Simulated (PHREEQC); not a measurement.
Predominance of Mn at 25 °C: total Mn 0.003 mol/kgw, Cl 0.0014, in an inert sodium salt; pH is set by adding NaOH or an inert acid, and the ionic strength runs from 0.029 to 0.17 mol/kgw over the map. No CO2 enters from the air. The second axis is pe, inside the stability field of water, with full redox equilibrium. The run lets Pyrochroite, Pyrolusite, Manganite, Hausmannite, Bixbyite precipitate or redissolve, and no other solid.  Each point names the form that holds most of the Mn.

Computed with PHREEQC (ion-association model, wateq4f.dat).

Problem. Which form predominates at each of these points? (1) pH 10, pe 8 (Eh 0.47 V); (2) pH 10, pe 2 (Eh 0.12 V); (3) pH 2, pe 11 (Eh 0.65 V); (4) pH 12, pe -3 (Eh -0.18 V); (5) pH 9, pe 10 (Eh 0.59 V).

Solution. (1) Pyrolusite (solid); (2) Hausmannite (solid); (3) Mn+2; (4) Hausmannite (solid); (5) Pyrolusite (solid).

Phases and species missing from the database can't appear, and slow reactions may keep a real system off this map.  Bromine and chlorine redox is not in the database.
